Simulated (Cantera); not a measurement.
# Ignition delay

Mixture: C₂H₄ : O₂ : N₂ = 1 : 3.85 : 14.5 (molar parts), equivalence ratio 0.78, at 1050 Torr, adiabatic and at constant pressure. Ignition delay is the time to a rise of 400 K.

Cantera simulation using GRI-Mech 3.0 (53 species, 325 reactions); the numbers are that mechanism's predictions, not measurements. GRI-Mech 3.0 was tuned for natural gas; its chemistry of ethylene as a main component is partial and can be far from experiment. Where the delays flatten at high temperature, the 400 K rule measures the pace of heat release, not the induction time.

| T0 (K) | delay (ms) |
|---|---|
| 1150 | 1.57 |
| 1200 | 0.412 |
| 1250 | 0.160 |
| 1300 | 0.0893 |
| 1350 | 0.0592 |
| 1400 | 0.0429 |
| 1450 | 0.0328 |
| 1500 | 0.0260 |
| 1550 | 0.0212 |

The apparent activation energy between 1450 and 1550 K is 82 kJ/mol.
